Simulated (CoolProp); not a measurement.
The fluid at 298.15 K and 0.0259 MPa (gas) is heated at constant pressure to 360.1 K. The same conditions are run with several fluids, on thermodynamics alone (safety and materials aside).

Computed with CoolProp (reference Helmholtz-energy equation of state of each fluid (the fluoroketone C6F12O (FK-5-1-12): McLinden 2015; ethane: Bücker 2006; dry air: Lemmon 2000; methane: Setzmann 1991; R1123: Akasaka 2020)). Blends and air are pseudo-pure fits.

```csv
fluid,heat (kJ/kg),final density (kg/m³)
the fluoroketone C6F12O (FK-5-1-12),55.2,2.76
ethane,116,0.260
dry air,62.4,0.251
methane,143,0.139
R1123,55.5,0.711
```
